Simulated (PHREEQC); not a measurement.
Part of a PHREEQC output (ion-association model, wateq4f.dat) (species under 1e-09 mol/kgw left out):

```
Initial solution 1.

-----------------------------Solution composition------------------------------

	Elements           Molality       Moles

	Cl                5.400e-01   5.400e-01
	Na                3.400e-01   3.400e-01
	S(6)              1.700e-01   1.700e-01
	Zn                2.700e-01   2.700e-01

----------------------------Description of solution----------------------------

                                       pH  =   4.369      Charge balance
                                       pe  =   4.000
                        Activity of water  =   0.980
                 Ionic strength (mol/kgw)  =   9.155e-01
                       Mass of water (kg)  =   1.000e+00
                 Total alkalinity (eq/kg)  =  -9.800e-05
                       Temperature (°C)  =  10.00
                  Electrical balance (eq)  =  -1.131e-11
 Percent error, 100*(Cat-|An|)/(Cat+|An|)  =  -0.00
                               Iterations  =   7
                                  Total H  = 1.110125e+02
                                  Total O  = 5.618642e+01

----------------------------Distribution of species----------------------------

                                               Log       Log       Log    mole V
   Species          Molality    Activity  Molality  Activity     Gamma  cm³/mol

   H+              5.706e-05   4.278e-05    -4.244    -4.369    -0.125      0.00
   H2O             5.551e+01   9.801e-01     1.744    -0.009     0.000     18.02
Cl            5.400e-01
   Cl-             4.988e-01   3.048e-01    -0.302    -0.516    -0.214     (0)
   ZnCl+           2.356e-02   1.447e-02    -1.628    -1.840    -0.212     (0)
   ZnCl2           3.509e-03   4.333e-03    -2.455    -2.363     0.092     (0)
   ZnCl3-          2.195e-03   1.348e-03    -2.659    -2.870    -0.212     (0)
   ZnCl4-2         1.008e-03   1.816e-04    -2.997    -3.741    -0.744     (0)
   ZnOHCl          6.628e-06   8.183e-06    -5.179    -5.087     0.092     (0)
Na            3.400e-01
   Na+             3.242e-01   2.332e-01    -0.489    -0.632    -0.143     (0)
   NaSO4-          1.577e-02   1.048e-02    -1.802    -1.980    -0.177     (0)
S(6)          1.700e-01
   SO4-2           5.985e-02   9.912e-03    -1.223    -2.004    -0.781     (0)
   ZnSO4           5.898e-02   7.282e-02    -1.229    -1.138     0.092     (0)
   Zn(SO4)2-2      1.770e-02   6.626e-03    -1.752    -2.179    -0.427     (0)
   NaSO4-          1.577e-02   1.048e-02    -1.802    -1.980    -0.177     (0)
   HSO4-           4.792e-05   3.036e-05    -4.320    -4.518    -0.198     (0)
Zn            2.700e-01
   Zn+2            1.630e-01   3.539e-02    -0.788    -1.451    -0.663     (0)
   ZnSO4           5.898e-02   7.282e-02    -1.229    -1.138     0.092     (0)
   ZnCl+           2.356e-02   1.447e-02    -1.628    -1.840    -0.212     (0)
   Zn(SO4)2-2      1.770e-02   6.626e-03    -1.752    -2.179    -0.427     (0)
   ZnCl2           3.509e-03   4.333e-03    -2.455    -2.363     0.092     (0)
   ZnCl3-          2.195e-03   1.348e-03    -2.659    -2.870    -0.212     (0)
   ZnCl4-2         1.008e-03   1.816e-04    -2.997    -3.741    -0.744     (0)
   ZnOHCl          6.628e-06   8.183e-06    -5.179    -5.087     0.092     (0)
   ZnOH+           3.430e-07   2.683e-07    -6.465    -6.571    -0.107     (0)

------------------------------Saturation indices-------------------------------

  Phase               SI** log IAP   log K(283 K,   1 atm)

  Bianchite        -1.75     -3.51   -1.76  ZnSO4:6H2O
  Goslarite        -1.43     -3.52   -2.09  ZnSO4:7H2O
  H2(g)           -16.74    -19.82   -3.08  H2
  H2O(g)           -1.93     -0.01    1.92  H2O
  Halite           -2.69     -1.15    1.55  NaCl
  Mirabilite       -1.50     -3.36   -1.85  Na2SO4:10H2O
  O2(g)           -55.09    -57.86   -2.77  O2
  Thenardite       -3.11     -3.27   -0.16  Na2SO4
  Zincite(c)       -4.71      7.28   11.99  ZnO
  Zincosite        -7.21     -3.45    3.76  ZnSO4
  Zn(OH)2-a        -5.18      7.27   12.45  Zn(OH)2
  Zn(OH)2-b        -4.48      7.27   11.75  Zn(OH)2
  Zn(OH)2-c        -4.93      7.27   12.20  Zn(OH)2
  Zn(OH)2-e        -4.23      7.27   11.50  Zn(OH)2
  Zn(OH)2-g        -4.44      7.27   11.71  Zn(OH)2
  Zn2(OH)2SO4      -3.69      3.81    7.50  Zn2(OH)2SO4
  Zn2(OH)3Cl       -5.54      9.66   15.20  Zn2(OH)3Cl
  Zn3O(SO4)2      -21.06      0.37   21.43  ZnO:2ZnSO4
  Zn4(OH)6SO4     -10.05     18.35   28.40  Zn4(OH)6SO4
  Zn5(OH)8Cl2     -11.91     26.59   38.50  Zn5(OH)8Cl2
  ZnCl2           -10.19     -2.48    7.71  ZnCl2
  ZnMetal         -36.64     -9.45   27.19  Zn
  ZnO(a)           -4.03      7.28   11.31  ZnO
  ZnSO4:H2O        -3.31     -3.46   -0.16  ZnSO4:H2O

**For a gas, SI = log10(fugacity). Fugacity = pressure * phi / 1 atm.
  For ideal gases, phi = 1.
```

Problem. What share of the Zn does its main species hold, and what mean charge does dissolved Zn carry?

Solution. Zn+2 holds 60 % of the Zn; over all its species the charge per Zn is 1.15.

This is a speciation only: nothing precipitates in the calculation. Ionic strength above about 0.7 mol/kgw puts this run outside the model's range. Complexes and solids missing from the database can't appear. At this temperature some constants are extrapolated from 25 °C, and those without enthalpy data are left unchanged. Rows of some solids may be left out of the saturation table. The pe isn't typed and stays at its default of 4, so the indices of metals, sulfur and redox gases mean little. Solids whose constants lack an enthalpy keep their 25 °C log K in the table.
